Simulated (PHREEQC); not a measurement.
PHREEQC input (ion-association model, phreeqc.dat):

```
SOLUTION 1
  temp 80
  units mol/kgw
  pH 7 charge
  S(6) 0.15
  Mn(2) 0.15
  Cl 0.058
  Zn 0.029
END
```

Output (species under 1e-12 mol/kgw left out):

```
Initial solution 1.

-----------------------------Solution composition------------------------------

	Elements           Molality       Moles

	Cl                5.800e-02   5.800e-02
	Mn(2)             1.500e-01   1.500e-01
	S(6)              1.500e-01   1.500e-01
	Zn                2.900e-02   2.900e-02

----------------------------Description of solution----------------------------

                                       pH  =   5.323      Charge balance
                                       pe  =   4.000
    Specific Conductance (µS/cm,  80°C)  = 30116
                        Density (g/cm³)  =   0.99630
                               Volume (L)  =   1.03041
                        Activity of water  =   0.995
                 Ionic strength (mol/kgw)  =   3.006e-01
                       Mass of water (kg)  =   1.000e+00
                 Total alkalinity (eq/kg)  =  -1.050e-15
                       Temperature (°C)  =  80.00
                  Electrical balance (eq)  =  -6.179e-14
 Percent error, 100*(Cat-|An|)/(Cat+|An|)  =  -0.00
                               Iterations  =   7
                                  Total H  = 1.110125e+02
                                  Total O  = 5.610625e+01

----------------------------Distribution of species----------------------------

                                               Log       Log       Log    mole V
   Species          Molality    Activity  Molality  Activity     Gamma  cm³/mol

   H+              6.228e-06   4.753e-06    -5.206    -5.323    -0.117      0.00
   OH-             8.357e-08   5.397e-08    -7.078    -7.268    -0.190     -3.50
   H2O             5.551e+01   9.952e-01     1.744    -0.002     0.000     18.54
Cl            5.800e-02
   Cl-             5.135e-02   3.377e-02    -1.289    -1.472    -0.182     18.13
   MnCl+           3.398e-03   2.337e-03    -2.469    -2.631    -0.162      1.19
   ZnCl+           3.006e-03   1.987e-03    -2.522    -2.702    -0.180     14.74
   ZnCl2           7.901e-05   8.467e-05    -4.102    -4.072     0.030     41.85
   MnCl2           3.215e-05   3.445e-05    -4.493    -4.463     0.030     48.14
   ZnCl3-          6.412e-06   4.239e-06    -5.193    -5.373    -0.180     17.27
   ZnOHCl          6.162e-07   6.604e-07    -6.210    -6.180     0.030     (0)
   MnCl3-          4.658e-07   3.204e-07    -6.332    -6.494    -0.162     42.15
   ZnCl4-2         4.629e-07   1.036e-07    -6.334    -6.984    -0.650    151.88
Mn(2)         1.500e-01
   MnSO4           8.001e-02   8.574e-02    -1.097    -1.067     0.030      8.93
   Mn+2            6.655e-02   1.699e-02    -1.177    -1.770    -0.593    -17.78
   MnCl+           3.398e-03   2.337e-03    -2.469    -2.631    -0.162      1.19
   MnCl2           3.215e-05   3.445e-05    -4.493    -4.463     0.030     48.14
   MnOH+           5.854e-06   4.027e-06    -5.233    -5.395    -0.162     (0)
   MnCl3-          4.658e-07   3.204e-07    -6.332    -6.494    -0.162     42.15
S(6)          1.500e-01
   MnSO4           8.001e-02   8.574e-02    -1.097    -1.067     0.030      8.93
   SO4-2           5.373e-02   1.170e-02    -1.270    -1.932    -0.662     18.29
   ZnSO4           1.032e-02   1.106e-02    -1.986    -1.956     0.030     16.79
   Zn(SO4)2-2      2.951e-03   7.361e-04    -2.530    -3.133    -0.603     14.49
   HSO4-           3.136e-05   2.216e-05    -4.504    -4.654    -0.151     42.04
Zn            2.900e-02
   Zn+2            1.260e-02   2.821e-03    -1.900    -2.550    -0.650    -26.86
   ZnSO4           1.032e-02   1.106e-02    -1.986    -1.956     0.030     16.79
   ZnCl+           3.006e-03   1.987e-03    -2.522    -2.702    -0.180     14.74
   Zn(SO4)2-2      2.951e-03   7.361e-04    -2.530    -3.133    -0.603     14.49
   ZnCl2           7.901e-05   8.467e-05    -4.102    -4.072     0.030     41.85
   ZnOH+           3.103e-05   2.193e-05    -4.508    -4.659    -0.151     (0)
   ZnCl3-          6.412e-06   4.239e-06    -5.193    -5.373    -0.180     17.27
   ZnOHCl          6.162e-07   6.604e-07    -6.210    -6.180     0.030     (0)
   ZnCl4-2         4.629e-07   1.036e-07    -6.334    -6.984    -0.650    151.88
   Zn(OH)2         1.453e-09   1.557e-09    -8.838    -8.808     0.030     (0)

------------------------------Saturation indices-------------------------------

  Phase               SI** log IAP   log K(353 K,   1 atm)

  H2(g)           -18.87    -22.00   -3.13  H2
  H2O(g)           -0.34     -0.00    0.33  H2O
  Hausmannite      -4.28     45.27   49.54  Mn3O4
  Manganite        -7.14     18.20   25.34  MnOOH
  O2(g)           -30.30    -33.41   -3.11  O2
  Pyrochroite      -6.33      8.87   15.20  Mn(OH)2
  Pyrolusite       -6.43     27.52   33.95  MnO2:H2O
  Zn(OH)2(e)       -3.41      8.09   11.50  Zn(OH)2

**For a gas, SI = log10(fugacity). Fugacity = pressure * phi / 1 atm.
  For ideal gases, phi = 1.
```

Precipitation was switched off in this run. Away from 25 °C the constants follow the database's enthalpies or fits; those with neither stay at their 25 °C values. Rows of some solids may be left out of the saturation table. The pe isn't typed and stays at its default of 4, so the indices of metals, sulfur and redox gases mean little. The printed conductance leaves out ions that have no diffusion coefficient in the database. Solids whose constants lack an enthalpy keep their 25 °C log K in the table.
